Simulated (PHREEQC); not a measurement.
Part of a PHREEQC output (ion-association model, wateq4f.dat) (species under 1e-09 mol/kgw left out):

```
Initial solution 1.

-----------------------------Solution composition------------------------------

	Elements           Molality       Moles

	Cu(2)             5.200e-03   5.200e-03
	Li                6.800e-03   6.800e-03
	Mg                7.700e-04   7.700e-04
	S(6)              5.970e-03   5.970e-03

----------------------------Description of solution----------------------------

                                       pH  =   7.362      Charge balance
                                       pe  =   4.000
                        Activity of water  =   1.000
                 Ionic strength (mol/kgw)  =   1.881e-02
                       Mass of water (kg)  =   1.000e+00
                 Total alkalinity (eq/kg)  =   6.800e-03
                       Temperature (°C)  =  25.00
                  Electrical balance (eq)  =   1.358e-12
 Percent error, 100*(Cat-|An|)/(Cat+|An|)  =   0.00
                               Iterations  =  10
                                  Total H  = 1.110192e+02
                                  Total O  = 5.553690e+01

----------------------------Distribution of species----------------------------

                                               Log       Log       Log    mole V
   Species          Molality    Activity  Molality  Activity     Gamma  cm³/mol

   OH-             2.646e-07   2.303e-07    -6.577    -6.638    -0.060     (0)
   H+              4.874e-08   4.346e-08    -7.312    -7.362    -0.050      0.00
   H2O             5.551e+01   9.997e-01     1.744    -0.000     0.000     18.07
Cu(2)         5.200e-03
   Cu(OH)2         2.027e-03   2.036e-03    -2.693    -2.691     0.002     (0)
   Cu2(OH)2+2      1.348e-03   7.856e-04    -2.870    -3.105    -0.235     (0)
   Cu+2            3.059e-04   1.842e-04    -3.514    -3.735    -0.220     (0)
   CuSO4           1.218e-04   1.223e-04    -3.914    -3.913     0.002     (0)
   CuOH+           4.857e-05   4.237e-05    -4.314    -4.373    -0.059     (0)
   Cu(OH)3-        3.230e-09   2.822e-09    -8.491    -8.549    -0.059     (0)
Li            6.800e-03
   Li+             6.704e-03   5.906e-03    -2.174    -2.229    -0.055     (0)
   LiSO4-          9.561e-05   8.383e-05    -4.019    -4.077    -0.057     (0)
Mg            7.700e-04
   Mg+2            5.285e-04   3.181e-04    -3.277    -3.497    -0.220     (0)
   MgSO4           2.414e-04   2.425e-04    -3.617    -3.615     0.002     (0)
   MgOH+           3.009e-08   2.657e-08    -7.522    -7.576    -0.054     (0)
S(6)          5.970e-03
   SO4-2           5.511e-03   3.252e-03    -2.259    -2.488    -0.229     (0)
   MgSO4           2.414e-04   2.425e-04    -3.617    -3.615     0.002     (0)
   CuSO4           1.218e-04   1.223e-04    -3.914    -3.913     0.002     (0)
   LiSO4-          9.561e-05   8.383e-05    -4.019    -4.077    -0.057     (0)
   HSO4-           1.571e-08   1.374e-08    -7.804    -7.862    -0.058     (0)

------------------------------Saturation indices-------------------------------

  Phase               SI** log IAP   log K(298 K,   1 atm)

  Antlerite         7.47     15.76    8.29  Cu3(OH)4SO4
  Brochantite      11.40     26.74   15.34  Cu4(OH)6SO4
  Brucite          -5.61     11.23   16.84  Mg(OH)2
  Chalcanthite     -3.58     -6.22   -2.64  CuSO4:5H2O
  Cu(OH)2           2.35     10.99    8.64  Cu(OH)2
  CuOCuSO4         -6.76      4.77   11.53  CuO:CuSO4
  CuSO4            -9.23     -6.22    3.01  CuSO4
  Epsomite         -3.85     -5.99   -2.14  MgSO4:7H2O
  H2(g)           -22.72    -25.87   -3.15  H2
  H2O(g)           -1.51     -0.00    1.51  H2O
  Langite           9.95     26.74   16.79  Cu4(OH)6SO4:H2O
  O2(g)           -37.74    -40.63   -2.89  O2
  Tenorite          3.37     10.99    7.62  CuO

**For a gas, SI = log10(fugacity). Fugacity = pressure * phi / 1 atm.
  For ideal gases, phi = 1.
```

**Question.** What share of the Cu does its main species hold, and what mean charge does dissolved Cu carry?

**Answer.** Cu2(OH)2+2 holds 52 % of the Cu; over all its species the charge per Cu is 0.65.

No solid was allowed to form. Saturation is exceeded, for instance for Brochantite, Cu(OH)2; the values hold only as long as no solid forms. The database's constant for dissolved Cu(OH)2 is higher than later reviews accept. Rows of some solids may be left out of the saturation table. The pe isn't typed and stays at its default of 4, so the indices of metals, sulfur and redox gases mean little.
